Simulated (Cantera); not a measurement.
A perfectly stirred reactor is fed with 33.3 % CH4, 66.7 % H2O, at 5.00 bar; it is held at 1700 K, and followed from long to short residence time.

Cantera simulation using GRI-Mech 3.0 (53 species, 325 reactions); the numbers are that mechanism's predictions, not measurements.

One state of this run: x CH4 = 0.0809; x H2O = 0.447; x CO2 = 0.0132; x H2O2 = 5.80e-12; x CH2O = 3.39e-6. x: mole fraction; the columns are a selection and need not sum to one.

Task: Which value of τ (s) does it belong to?
A. 0.12
B. 0.25
C. 0.062
D. 0.016

Result: C, 0.062
